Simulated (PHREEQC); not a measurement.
# Phosphoric acid bath with phosphoric acid bath

Solution A (9 mmol/kgw KH2PO4 and 140 mmol/kgw H2SO4) is mixed with solution B (0.017 mol/kgw H3PO4, 0.033 mol/kgw NaOH and 2.1e-07 mol/kgw H4SiO4) at 25 °C; shares are by mass of water, 1 kg in all. Oxygen alone is held at its pressure in air (log pO2 = -0.68). The system is closed to CO2. No solid was allowed to form.

Model: ion-association model, phreeqc.dat, run in PHREEQC.

| share of solution B | pH | H4SiO4 (mol/kgw) | HPO4-2 (mol/kgw) | HSO4- (mol/kgw) | H3PO4 (mol/kgw) |
|---|---|---|---|---|---|
| 0 | 0.90 | 0 | 7.79e-10 | 0.116 | 0.00837 |
| 0.1 | 0.95 | 2.10e-8 | 1.02e-9 | 0.102 | 0.00904 |
| 0.2 | 1.01 | 4.20e-8 | 1.35e-9 | 0.0893 | 0.00969 |
| 0.3 | 1.07 | 6.30e-8 | 1.85e-9 | 0.0762 | 0.0103 |
| 0.4 | 1.15 | 8.40e-8 | 2.63e-9 | 0.0631 | 0.0108 |
| 0.5 | 1.24 | 1.05e-7 | 3.97e-9 | 0.0501 | 0.0113 |
| 0.6 | 1.35 | 1.26e-7 | 6.58e-9 | 0.0373 | 0.0115 |
| 0.7 | 1.51 | 1.47e-7 | 1.28e-8 | 0.0248 | 0.0114 |
| 0.8 | 1.77 | 1.68e-7 | 3.48e-8 | 0.0128 | 0.0103 |
| 0.9 | 2.35 | 1.89e-7 | 2.54e-7 | 0.00265 | 0.00572 |
| 1 | 8.15 | 2.05e-7 | 0.0155 | 0 | 8.64e-10 |
